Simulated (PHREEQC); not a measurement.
Part of a PHREEQC output (ion-association model, wateq4f.dat) (species under 1e-09 mol/kgw left out):

```
Initial solution 1.

-----------------------------Solution composition------------------------------

	Elements           Molality       Moles

	B                 4.000e-03   4.000e-03
	Na                7.800e-03   7.800e-03
	P                 3.900e-03   3.900e-03

----------------------------Description of solution----------------------------

                                       pH  =   8.031      Charge balance
                                       pe  =   4.000
                        Activity of water  =   1.000
                 Ionic strength (mol/kgw)  =   1.129e-02
                       Mass of water (kg)  =   1.000e+00
                 Total alkalinity (eq/kg)  =   3.900e-03
                       Temperature (°C)  =  42.00
                  Electrical balance (eq)  =   9.525e-13
 Percent error, 100*(Cat-|An|)/(Cat+|An|)  =   0.00
                               Iterations  =   8
                                  Total H  = 1.110283e+02
                                  Total O  = 5.553382e+01

----------------------------Distribution of species----------------------------

                                               Log       Log       Log    mole V
   Species          Molality    Activity  Molality  Activity     Gamma  cm³/mol

   OH-             3.922e-06   3.498e-06    -5.406    -5.456    -0.050     (0)
   H+              1.026e-08   9.306e-09    -7.989    -8.031    -0.042      0.00
   H2O             5.551e+01   9.997e-01     1.744    -0.000     0.000     18.17
B             4.000e-03
   H3BO3           3.658e-03   3.667e-03    -2.437    -2.436     0.001     (0)
   H2BO3-          3.423e-04   3.041e-04    -3.466    -3.517    -0.051     (0)
Na            7.800e-03
   Na+             7.766e-03   6.951e-03    -2.110    -2.158    -0.048     (0)
   NaHPO4-         3.430e-05   3.078e-05    -4.465    -4.512    -0.047     (0)
P             3.900e-03
   HPO4-2          3.519e-03   2.271e-03    -2.454    -2.644    -0.190     (0)
   H2PO4-          3.466e-04   3.111e-04    -3.460    -3.507    -0.047     (0)
   NaHPO4-         3.430e-05   3.078e-05    -4.465    -4.512    -0.047     (0)
   PO4-3           4.063e-07   1.517e-07    -6.391    -6.819    -0.428     (0)

------------------------------Saturation indices-------------------------------

  Phase               SI** log IAP   log K(315 K,   1 atm)

  H2(g)           -24.06    -27.28   -3.22  H2
  H2O(g)           -1.09     -0.00    1.09  H2O
  O2(g)           -29.63    -32.63   -2.99  O2

**For a gas, SI = log10(fugacity). Fugacity = pressure * phi / 1 atm.
  For ideal gases, phi = 1.
```

Task: What share of the B does its main species hold, and what mean charge does dissolved B carry?

Result: H3BO3 holds 91 % of the B; over all its species the charge per B is -0.09.

No solid was allowed to form. Complexes and solids missing from the database can't appear. H3PO4, which wateq4f.dat lacks, is added to it with the constant of phreeqc.dat. Constants without temperature data keep their 25 °C values here. Rows of some solids may be left out of the saturation table. The pe isn't typed and stays at its default of 4, so the indices of metals, sulfur and redox gases mean little. Solids whose constants lack an enthalpy keep their 25 °C log K in the table.
